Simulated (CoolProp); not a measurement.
A single-stage vapour-compression cycle with the fluid: evaporating at 277.15 K (dew point), condensing at 338.15 K (bubble point), superheat 2 K, subcooling 5 K, compressor efficiency 0.9, no pressure losses. The same conditions are run with several fluids, on thermodynamics alone (safety and materials aside).

Computed with CoolProp (reference Helmholtz-energy equation of state of each fluid (R1233zd(E): Akasaka 2022; c-C4F8 (RC318): Platzer 1990; the fluoroketone C6F12O (FK-5-1-12): McLinden 2015; R407C: Lemmon 2003; R115: Lemmon 2016; acetone: Lemmon 2006)). The equations of Platzer and Polt are older, rougher fits. Blends and air are pseudo-pure fits.

```json
[
 {"fluid": "R1233zd(E)", "cooling COP": "3.24", "pressure ratio": "7.78", "discharge temperature (K)": "340.1", "refrigerating effect (kJ/kg)": "135", "volumetric capacity (kJ/m³)": "450"},
 {"fluid": "c-C4F8 (RC318)", "cooling COP": "2.44", "pressure ratio": "6.31", "discharge temperature (K)": "338.1", "refrigerating effect (kJ/kg)": "51.0", "volumetric capacity (kJ/m³)": "701"},
 {"fluid": "the fluoroketone C6F12O (FK-5-1-12)", "cooling COP": "2.30", "pressure ratio": "11.1", "discharge temperature (K)": "338.1", "refrigerating effect (kJ/kg)": "40.1", "volumetric capacity (kJ/m³)": "85.0"},
 {"fluid": "R407C", "cooling COP": "2.46", "pressure ratio": "5.83", "discharge temperature (K)": "364.7", "refrigerating effect (kJ/kg)": "119", "volumetric capacity (kJ/m³)": "2640"},
 {"fluid": "R115", "cooling COP": "2.14", "pressure ratio": "4.59", "discharge temperature (K)": "338.2", "refrigerating effect (kJ/kg)": "43.7", "volumetric capacity (kJ/m³)": "1670"},
 {"fluid": "acetone", "cooling COP": "3.53", "pressure ratio": "11.9", "discharge temperature (K)": "373.7", "refrigerating effect (kJ/kg)": "436", "volumetric capacity (kJ/m³)": "127"}
]
```

The compression ends wet for: c-C4F8 (RC318); the fluoroketone C6F12O (FK-5-1-12); R115.
